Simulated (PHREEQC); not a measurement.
# City or well water

A made-up water analysis in mg/L, 25 °C, pH 6.88, pe -1.2: Na 33; K 15.7; Ca 31.2; Mg 11.6; Cl 110; S(6) as SO4 18.2; Alkalinity as HCO3 67.1; Ba 0.6; Li 0.065; Sr 0.143; Zn 1.14.

Valence states are taken as typed.

Equilibrium calculation in PHREEQC: ion-association model, wateq4f.dat.

Precipitation was switched off in this run.

Q: What charge-balance error does the model give?

A: charge-balance error -2.0 %.

Q: In which forms is S present?

A: SO4-2 87 %, CaSO4 7.0 %, MgSO4 5.0 % of the S.

Examples of supersaturated solids here: Barite. Others may be too. Complexes and solids missing from the database can't appear.
